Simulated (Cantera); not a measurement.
Charge: 1 mol Ti(OiPr)4, 3.4 mol H2, 8.6 mol N2, at 0.170 bar.

These are equilibrium values from Cantera (NASA tables, ideal gas, pure condensed phases), not measurements of a reactor. Candidate condensed phases: C, C6H6, C7H8, C8H18, H2O, Ti, TiC, TiN, TiO, TiO2, Ti2O3, Ti3O5, Ti4O7; 139 gas species. The feed counts by its element totals alone. Mutual solubility and eutectic melting of coexisting phases are not modelled. TiN, TiC: taken at fixed stoichiometry. Condensed phases not in the tables: Magnéli phases beyond Ti4O7, solid solutions among these carbides, nitrides and lower oxides. Rates play no part.

x: gas mole fraction; n: condensed amount in mol.

```tsv
T (K)	x H2	x N2	x CO	x HCN	x H	x CH4	n C(graphite)	n TiN(s)	n Ti4O7(s)	n TiC(s)
1223	0.598	0.285	0.116	3.95e-5	5.64e-7	0.000809	8.61	0.641	0.0897	0
1298	0.589	0.275	0.136	8.17e-5	1.99e-6	0.000470	7.99	1.00	0	0
1373	0.589	0.275	0.136	0.000160	6.20e-6	0.000297	7.99	1.00	0	0
1448	0.589	0.274	0.136	0.000291	1.72e-5	0.000197	7.99	1.00	0	0
1523	0.589	0.274	0.136	___	___	___	7.98	1.00	0	0
1598	0.589	0.274	0.136	0.000813	9.91e-5	9.72e-5	7.97	1.00	0	0
1673	0.579	0.286	0.133	___	___	___	6.96	0	0	1.00
1748	0.579	0.286	0.133	0.00192	0.000421	5.23e-5	6.93	0	0	1.00
1823	0.578	0.285	0.133	0.00278	0.000799	4.05e-5	6.90	0	0	1.00
1898	0.577	0.284	0.133	0.00391	0.00144	3.19e-5	6.86	0	0	1.00
1973	0.575	0.284	0.133	0.00534	0.00248	2.56e-5	6.81	0	0	1.00
```

Q: Fill in the missing entries.

A: 
- 1673, x HCN: 0.00128
- 1673, x H: 0.000210
- 1673, x CH4: 6.92e-5
- 1523, x HCN: 0.000499
- 1523, x H: 4.30e-5
- 1523, x CH4: 0.000136
